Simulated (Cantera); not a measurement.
Input (Python, Cantera) and output of one run.

```python
import numpy as np
import cantera as ct

gas_names = """
    AL ALH ALN ALO ALOH ALO2 ALO2H AL2 AL2O AL2O2 H HALO HNO HNO2 HNO3 HO2 H2 H2O H2O2 N NH NH2 NH3
    NH2OH NO NO2 NO3 N2 N2H2 N2H4 N2O O OH O2 O3
""".split()
cond_names = """
    AL(cr) AL(L) ALN(s) AL2O3(a) AL2O3(L) H2O(s) H2O(L)
""".split()


# ... load() reads the species with a 1 bar reference pressure and builds the phases ...
atoms = {
    'AlN': {'AL': 1, 'N': 1},
    'H2O': {'H': 2, 'O': 1},
    'H2': {'H': 2},
}
top_T = {'ALN(s)': 2750}  # K; cautious upper limits of use, not melting points


# ... equilibrate(T, P, feed) seeds the gas with the atoms and calls Mixture.equilibrate('TP', solver="vcs", rtol=1e-11, max_steps=5000) ...
results = []
feed = {'AlN': 1, 'H2O': 0.21, 'H2': 2}  # mol
for P in [1, 4.2, 18, 75, 320, 1300, 5600, 24000, 100000]:
    for T in [873, 1023, 1173, 1323, 1473, 1623, 1773, 1923, 2073]:
        mix = equilibrate(T, P, feed)
        results.append((T, P, feed, dict(zip(mix.species_names, mix.species_moles))))

for T, P, feed, n in results:
    print(f"{T:7g} {P:10.4g}  " + (" + ".join(c for c in cond_names if n.get(c, 0) > 1e-12) or "gas only"))
```

Output:

```
    873          1  ALN(s) + AL2O3(a)
   1023          1  ALN(s) + AL2O3(a)
   1173          1  ALN(s) + AL2O3(a)
   1323          1  ALN(s) + AL2O3(a)
   1473          1  ALN(s) + AL2O3(a)
   1623          1  AL2O3(a)
   1773          1  AL2O3(a)
   1923          1  AL2O3(a)
   2073          1  AL2O3(a)
    873        4.2  ALN(s) + AL2O3(a)
   1023        4.2  ALN(s) + AL2O3(a)
   1173        4.2  ALN(s) + AL2O3(a)
   1323        4.2  ALN(s) + AL2O3(a)
   1473        4.2  ALN(s) + AL2O3(a)
   1623        4.2  ALN(s) + AL2O3(a)
   1773        4.2  AL2O3(a)
   1923        4.2  AL2O3(a)
   2073        4.2  AL2O3(a)
    873         18  ALN(s) + AL2O3(a)
   1023         18  ALN(s) + AL2O3(a)
   1173         18  ALN(s) + AL2O3(a)
   1323         18  ALN(s) + AL2O3(a)
   1473         18  ALN(s) + AL2O3(a)
   1623         18  ALN(s) + AL2O3(a)
   1773         18  gas only
   1923         18  gas only
   2073         18  gas only
    873         75  ALN(s) + AL2O3(a)
   1023         75  ALN(s) + AL2O3(a)
   1173         75  ALN(s) + AL2O3(a)
   1323         75  ALN(s) + AL2O3(a)
   1473         75  ALN(s) + AL2O3(a)
   1623         75  ALN(s) + AL2O3(a)
   1773         75  ALN(s) + AL2O3(a)
   1923         75  gas only
   2073         75  gas only
    873        320  ALN(s) + AL2O3(a)
   1023        320  ALN(s) + AL2O3(a)
   1173        320  ALN(s) + AL2O3(a)
   1323        320  ALN(s) + AL2O3(a)
   1473        320  ALN(s) + AL2O3(a)
   1623        320  ALN(s) + AL2O3(a)
   1773        320  ALN(s) + AL2O3(a)
   1923        320  ALN(s)
   2073        320  gas only
    873       1300  ALN(s) + AL2O3(a)
   1023       1300  ALN(s) + AL2O3(a)
   1173       1300  ALN(s) + AL2O3(a)
   1323       1300  ALN(s) + AL2O3(a)
   1473       1300  ALN(s) + AL2O3(a)
   1623       1300  ALN(s) + AL2O3(a)
   1773       1300  ALN(s) + AL2O3(a)
   1923       1300  ALN(s) + AL2O3(a)
   2073       1300  ALN(s)
    873       5600  ALN(s) + AL2O3(a)
   1023       5600  ALN(s) + AL2O3(a)
   1173       5600  ALN(s) + AL2O3(a)
   1323       5600  ALN(s) + AL2O3(a)
   1473       5600  ALN(s) + AL2O3(a)
   1623       5600  ALN(s) + AL2O3(a)
   1773       5600  ALN(s) + AL2O3(a)
   1923       5600  ALN(s) + AL2O3(a)
   2073       5600  ALN(s) + AL2O3(a)
    873    2.4e+04  ALN(s) + AL2O3(a)
   1023    2.4e+04  ALN(s) + AL2O3(a)
   1173    2.4e+04  ALN(s) + AL2O3(a)
   1323    2.4e+04  ALN(s) + AL2O3(a)
   1473    2.4e+04  ALN(s) + AL2O3(a)
   1623    2.4e+04  ALN(s) + AL2O3(a)
   1773    2.4e+04  ALN(s) + AL2O3(a)
   1923    2.4e+04  ALN(s) + AL2O3(a)
   2073    2.4e+04  ALN(s) + AL2O3(a)
    873      1e+05  ALN(s) + AL2O3(a)
   1023      1e+05  ALN(s) + AL2O3(a)
   1173      1e+05  ALN(s) + AL2O3(a)
   1323      1e+05  ALN(s) + AL2O3(a)
   1473      1e+05  ALN(s) + AL2O3(a)
   1623      1e+05  ALN(s) + AL2O3(a)
   1773      1e+05  ALN(s) + AL2O3(a)
   1923      1e+05  ALN(s) + AL2O3(a)
   2073      1e+05  ALN(s) + AL2O3(a)
```

These are equilibrium values from Cantera (NASA tables, ideal gas, pure condensed phases), not measurements of a reactor. Mutual solubility and eutectic melting of coexisting phases are not modelled. Condensed phases not in the tables: aluminium oxynitride. Gases not in the tables: Al(OH)3.
